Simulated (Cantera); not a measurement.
**Silicates and aluminates: Al₂O₃ + MgO + H₂O**

Input: 1 mol Al₂O₃, 1.6 mol MgO, 3.5 mol H₂O, held at 13.5 Torr.

Equilibrium computed with Cantera from the NASA thermochemical tables; the gas is ideal and each condensed phase is pure. Candidate condensed phases: Al, Al₂O₃, H₂O, Mg, MgAl₂O₄, MgO, Mg(OH)₂; 25 gas species. Mutual solubility and eutectic melting of coexisting phases are not modelled. Condensed phases not in the tables: alloys, solid solutions and most ternary compounds. Rates play no part.

| T (°C) | x H₂O | x H₂ | x O₂ | x OH | n MgAl₂O₄(s) | n MgO(s) |
|---|---|---|---|---|---|---|
| 1427 | 0.994 | 0.00369 | 0.00162 | 0.000928 | 1.00 | 0.600 |
| 1477 | 0.991 | 0.00518 | 0.00226 | 0.00140 | 1.00 | 0.600 |
| 1527 | 0.987 | 0.00714 | 0.00309 | 0.00206 | 1.00 | 0.600 |
| 1577 | 0.983 | 0.00965 | 0.00414 | 0.00297 | 1.00 | 0.600 |
| 1627 | 0.977 | 0.0128 | 0.00546 | 0.00419 | 1.00 | 0.600 |
| 1677 | 0.969 | 0.0168 | 0.00709 | 0.00580 | 1.00 | 0.600 |
| 1727 | 0.959 | 0.0217 | 0.00907 | 0.00789 | 1.000 | 0.600 |
x: gas mole fraction; n: condensed amount in mol.

From 1427 °C to 1727 °C the condensed part is MgAl₂O₄(s) + MgO(s).
